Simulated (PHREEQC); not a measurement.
A made-up water analysis in mg/L, 25 °C, pH 7.95, pe -1.2: Na 3.47; K 4.19; Ca 17.1; Mg 5.48; Cl 14; S(6) as SO4 32.1; Alkalinity as HCO3 30.4; N(-3) as NH4 0.00832; Ba 0.706; Mn(2) 0.0129; B 0.255.

Na is adjusted to close the charge balance.
Valence states are taken as typed.

Model: ion-association model, phreeqc.dat, run in PHREEQC.

Precipitation was switched off in this run.

Task: Estimate the specific conductance.

Result: specific conductance 177 µS/cm.

Task: In which forms is C present?

Result: HCO3- 96 %, CO2 2.3 % of the C.

Saturation is exceeded, for instance for Barite; the values hold only as long as no solid forms.
